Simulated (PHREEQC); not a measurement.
Part of a PHREEQC output (ion-association model, wateq4f.dat) (species under 1e-09 mol/kgw left out):

```
Initial solution 1.

-----------------------------Solution composition------------------------------

	Elements           Molality       Moles

	B                 1.300e-03   1.300e-03
	C(4)              3.000e-03   3.000e-03
	Na                1.310e-02   1.310e-02

----------------------------Description of solution----------------------------

                                       pH  =  10.372      Charge balance
                                       pe  =   4.000
                        Activity of water  =   1.000
                 Ionic strength (mol/kgw)  =   1.274e-02
                       Mass of water (kg)  =   1.000e+00
                 Total alkalinity (eq/kg)  =   1.310e-02
                       Total CO2 (mol/kg)  =   3.000e-03
                       Temperature (°C)  =  79.00
                  Electrical balance (eq)  =  -7.562e-13
 Percent error, 100*(Cat-|An|)/(Cat+|An|)  =  -0.00
                               Iterations  =   9
                                  Total H  = 1.110218e+02
                                  Total O  = 5.552539e+01

----------------------------Distribution of species----------------------------

                                               Log       Log       Log    mole V
   Species          Molality    Activity  Molality  Activity     Gamma  cm³/mol

   OH-             6.270e-03   5.502e-03    -2.203    -2.259    -0.057     (0)
   H2O             5.551e+01   9.996e-01     1.744    -0.000     0.000     18.53
B             1.300e-03
   H2BO3-          1.265e-03   1.105e-03    -2.898    -2.957    -0.059     (0)
   H3BO3           3.530e-05   3.540e-05    -4.452    -4.451     0.001     (0)
C(4)          3.000e-03
   NaCO3-          1.462e-03   1.293e-03    -2.835    -2.888    -0.053     (0)
   CO3-2           1.103e-03   6.750e-04    -2.957    -3.171    -0.213     (0)
   HCO3-           4.325e-04   3.825e-04    -3.364    -3.417    -0.053     (0)
   NaHCO3          2.199e-06   2.206e-06    -5.658    -5.656     0.001     (0)
   CO2             3.503e-08   3.513e-08    -7.456    -7.454     0.001     (0)
Na            1.310e-02
   Na+             1.164e-02   1.026e-02    -1.934    -1.989    -0.055     (0)
   NaCO3-          1.462e-03   1.293e-03    -2.835    -2.888    -0.053     (0)
   NaHCO3          2.199e-06   2.206e-06    -5.658    -5.656     0.001     (0)

------------------------------Saturation indices-------------------------------

  Phase               SI** log IAP   log K(352 K,   1 atm)

  CO2(g)           -5.56     -7.45   -1.89  CO2
  H2(g)           -28.74    -32.09   -3.35  H2
  H2O(g)           -0.33     -0.00    0.33  H2O
  Nahcolite        -5.28     -5.41   -0.13  NaHCO3
  Natron           -7.61     -7.15    0.46  Na2CO3:10H2O
  O2(g)           -10.34    -13.44   -3.10  O2
  Thermonatrite    -6.96     -7.15   -0.19  Na2CO3:H2O
  Trona            -9.74    -12.56   -2.82  NaHCO3:Na2CO3:2H2O

**For a gas, SI = log10(fugacity). Fugacity = pressure * phi / 1 atm.
  For ideal gases, phi = 1.
```

**Question.** What share of the B does its main species hold, and what mean charge does dissolved B carry?

**Answer.** H2BO3- holds 97 % of the B; over all its species the charge per B is -0.97.

This is a speciation only: nothing precipitates in the calculation. Constants without temperature data keep their 25 °C values here. Rows of some solids may be left out of the saturation table. The pe isn't typed and stays at its default of 4, so the indices of metals, sulfur and redox gases mean little. Solids whose constants lack an enthalpy keep their 25 °C log K in the table.
